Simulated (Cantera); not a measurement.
Standard-state values (1 bar) from the NASA 1993 polynomials, evaluated with Cantera. Values are per mole of reaction as written; species without (g) are pure solids or liquids, kept so even where they would boil at 1 bar.

B₂O₃(g) + 3 F(g) + B → B₃O₃F₃(g)

```csv
T (K),ΔH° (kJ),ΔS° (J/K),ΔG° (kJ),log10 K,condensed phases
300,-1767.4,-423.6,-1640.3,285.60,B(s)
2725,-1814.2,-454.0,-577.1,11.06,B(l)
2750,-1814.1,-453.9,-565.7,10.75,B(l)
2775,[?],[?],[?],[?],B(l)
2800,-1813.8,-453.9,-543.1,10.13,B(l)
2825,[?],[?],[?],[?],B(l)
2850,[?],[?],[?],[?],B(l)
2875,-1813.5,-453.7,-509.0,9.25,B(l)
2900,-1813.4,-453.7,-497.7,8.96,B(l)
2925,[?],[?],[?],[?],B(l)
2950,-1813.1,-453.6,-475.0,8.41,B(l)
2975,-1813.0,-453.6,-463.7,8.14,B(l)
```

Task: What belongs in the gaps?

Result: 
- 2775, ΔH° (kJ): -1814.0
- 2775, ΔS° (J/K): -453.9
- 2775, ΔG° (kJ): -554.4
- 2775, log10 K: 10.44
- 2825, ΔH° (kJ): -1813.7
- 2825, ΔS° (J/K): -453.8
- 2825, ΔG° (kJ): -531.7
- 2825, log10 K: 9.83
- 2850, ΔH° (kJ): -1813.6
- 2850, ΔS° (J/K): -453.8
- 2850, ΔG° (kJ): -520.4
- 2850, log10 K: 9.54
- 2925, ΔH° (kJ): -1813.2
- 2925, ΔS° (J/K): -453.6
- 2925, ΔG° (kJ): -486.3
- 2925, log10 K: 8.68
